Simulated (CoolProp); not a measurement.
The fluid at 318.6 K and 12.6 MPa flows at 16 m/s in a round tube of 10 mm bore and 15 µm roughness, fully developed (64/Re and Nu = 3.66 if laminar; Colebrook and Gnielinski if turbulent). The same conditions are run with several fluids, on thermodynamics alone (safety and materials aside).

The numbers come from the reference Helmholtz-energy equation of state of each fluid (R1234ze(E): Thol 2016; R22: Kamei 1995; R123: Younglove 1994; R236FA: Pan 2012; R404A: Lemmon 2003) in CoolProp. Blends and air are pseudo-pure fits.

### Question
Rank R1234ze(E), R22, R123, R236FA, R404A by Reynolds number, highest first.

### Answer
R22 (1500000), R404A (1270000), R1234ze(E) (981000), R236FA (765000), R123 (588000)

```tsv
fluid	Darcy friction factor	pressure drop (Pa/m)	heat-transfer coefficient (W/(m² K))	mass flow (kg/h)
R1234ze(E)	0.0220	326000	37700	5240
R22	0.0219	331000	47400	5340
R123	0.0221	410000	27700	6560
R236FA	0.0220	382000	33300	6120
R404A	0.0219	298000	40900	4800
```

Transport values come from each fluid's own correlations; those of R1234ze(E), R22, R236FA are estimates that may be off by 10 % or more.
